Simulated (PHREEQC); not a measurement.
Predominance of Mn at 25 °C: total Mn 0.0005 mol/kgw, in an inert sodium salt; pH is set by adding NaOH or an inert acid, and the ionic strength runs from 0.10 to 0.63 mol/kgw over the map. No CO2 enters from the air. The second axis is log10 of total C(4) in mol/kgw; Mn is present as Mn(2), closed to oxygen. The run lets Rhodochrosite, Pyrochroite precipitate or redissolve, and no other solid.  Each point names the form that holds most of the Mn.

Equilibrium calculation in PHREEQC: ion-association model, wateq4f.dat.

```
log total C(4) | pH from 4 to 13 in steps of 0.56
    -1 | a  a  a  b  b  b  b  b  b  b  b  b  b  b  b  c  c
 -1.42 | a  a  a  b  b  b  b  b  b  b  b  b  b  b  b  c  c
 -1.83 | a  a  a  a  b  b  b  b  b  b  b  b  b  b  c  c  c
 -2.25 | a  a  a  a  b  b  b  b  b  b  b  b  b  b  c  c  c
 -2.67 | a  a  a  a  a  b  b  b  b  b  b  b  b  b  c  c  c
 -3.08 | a  a  a  a  a  b  b  b  b  b  b  b  b  c  c  c  c
  -3.5 | a  a  a  a  a  a  a  b  b  b  b  b  c  c  c  c  c
 -3.92 | a  a  a  a  a  a  a  a  a  a  a  c  c  c  c  c  c
 -4.33 | a  a  a  a  a  a  a  a  a  a  a  c  c  c  c  c  c
 -4.75 | a  a  a  a  a  a  a  a  a  a  c  c  c  c  c  c  c
 -5.17 | a  a  a  a  a  a  a  a  a  a  c  c  c  c  c  c  c
 -5.58 | a  a  a  a  a  a  a  a  a  a  c  c  c  c  c  c  c
    -6 | a  a  a  a  a  a  a  a  a  a  c  c  c  c  c  c  c
```

Key: a = Mn+2, b = Rhodochrosite (solid), c = Pyrochroite (solid).

Phases and species missing from the database can't appear, and slow reactions may keep a real system off this map.
